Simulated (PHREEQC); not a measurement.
PHREEQC input (ion-association model, phreeqc.dat):

```
SOLUTION 1
  temp 20
  units mmol/kgw
  pH 7 charge
  Cl 21.4
  Cd 6.6
  Na 8.2
END
```

Output (species under 1e-08 mol/kgw left out):

```
Initial solution 1.

-----------------------------Solution composition------------------------------

	Elements           Molality       Moles

	Cd                6.600e-03   6.600e-03
	Cl                2.140e-02   2.140e-02
	Na                8.200e-03   8.200e-03

----------------------------Description of solution----------------------------

                                       pH  =   5.997      Charge balance
                                       pe  =   4.000
    Specific Conductance (µS/cm,  20°C)  = 1690
                        Density (g/cm³)  =   0.99962
                               Volume (L)  =   1.00207
                        Activity of water  =   0.999
                 Ionic strength (mol/kgw)  =   2.120e-02
                       Mass of water (kg)  =   1.000e+00
                 Total alkalinity (eq/kg)  =   7.161e-15
                       Temperature (°C)  =  20.00
                  Electrical balance (eq)  =   4.206e-14
 Percent error, 100*(Cat-|An|)/(Cat+|An|)  =   0.00
                               Iterations  =   4
                                  Total H  = 1.110124e+02
                                  Total O  = 5.550622e+01

----------------------------Distribution of species----------------------------

                                               Log       Log       Log    mole V
   Species          Molality    Activity  Molality  Activity     Gamma  cm³/mol

   H+              1.133e-06   1.006e-06    -5.946    -5.997    -0.052      0.00
   H2O             5.551e+01   9.994e-01     1.744    -0.000     0.000     18.05
Cd            6.600e-03
   Cd+2            3.286e-03   1.872e-03    -2.483    -2.728    -0.244    -18.69
   CdCl+           3.139e-03   2.727e-03    -2.503    -2.564    -0.061      4.67
   CdCl2           1.723e-04   1.731e-04    -3.764    -3.762     0.002     23.14
   CdCl3-          1.806e-06   1.569e-06    -5.743    -5.804    -0.061     73.26
   CdOHCl          9.992e-07   1.004e-06    -6.000    -5.998     0.002     (0)
   CdOH+           1.221e-07   1.061e-07    -6.913    -6.974    -0.061     (0)
Cl            2.140e-02
   Cl-             1.791e-02   1.551e-02    -1.747    -1.809    -0.062     18.01
   CdCl+           3.139e-03   2.727e-03    -2.503    -2.564    -0.061      4.67
   CdCl2           1.723e-04   1.731e-04    -3.764    -3.762     0.002     23.14
   CdCl3-          1.806e-06   1.569e-06    -5.743    -5.804    -0.061     73.26
   CdOHCl          9.992e-07   1.004e-06    -6.000    -5.998     0.002     (0)
Na            8.200e-03
   Na+             8.200e-03   7.144e-03    -2.086    -2.146    -0.060     -1.60

------------------------------Saturation indices-------------------------------

  Phase               SI** log IAP   log K(293 K,   1 atm)

  Cd(OH)2          -4.38      9.27   13.65  Cd(OH)2
  H2(g)           -20.03    -23.12   -3.09  H2
  H2O(g)           -1.63     -0.00    1.63  H2O
  Halite           -5.52     -3.96    1.57  NaCl
  O2(g)           -44.92    -47.78   -2.85  O2

**For a gas, SI = log10(fugacity). Fugacity = pressure * phi / 1 atm.
  For ideal gases, phi = 1.
```

Precipitation was switched off in this run. Rows of some solids may be left out of the saturation table. The pe isn't typed and stays at its default of 4, so the indices of metals, sulfur and redox gases mean little. The printed conductance leaves out ions that have no diffusion coefficient in the database.
